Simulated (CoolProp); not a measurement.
The fluid at 410.83 K and 2.45 MPa is throttled through a valve to 0.547 MPa with no heat exchange. The same conditions are run with several fluids, on thermodynamics alone (safety and materials aside).

Values from CoolProp's reference Helmholtz-energy equation of state of each fluid (n-dodecane: Lemmon 2004; decamethyltetrasiloxane (MD2M): Thol 2017; ethylbenzene: Zhou 2012; R123: Younglove 1994; R11: Jacobsen 1992).

```csv
fluid,temperature change (K),final phase,final density (kg/m³)
n-dodecane,+0.6,liquid,661
decamethyltetrasiloxane (MD2M),+0.5,liquid,734
ethylbenzene,+0.5,liquid,759
R123,-53.2,"two-phase, vapour fraction 0.433",72.8
R11,-55.8,"two-phase, vapour fraction 0.360",77.2
```
